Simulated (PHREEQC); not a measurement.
Spent oxide etchant (model solution)

Consider water at 25 °C with 0.0033 mol HF, 8.1e-05 mol H2SiF6, 0.0085 mol H3PO4 and 0.00035 mol H2SO4 per kg of water. Closed to the air; pH follows from the charge balance.

The numbers come from PHREEQC with the ion-association model, wateq4f.dat.

Problem. Give the saturation index SI = log(IAP/K) of Quartz (SiO2), Chalcedony (SiO2), SiO2(a) (SiO2), before anything precipitates. Which could form?

Solution. Quartz -0.81; Chalcedony -1.24; SiO2(a) -2.08. All of them are undersaturated. (pH 2.26.)

H3PO4, which wateq4f.dat lacks, is added to it with the constant of phreeqc.dat. SiF6-2 is the database's only silicon fluoride.

A positive SI says that a solid can form, not how fast.
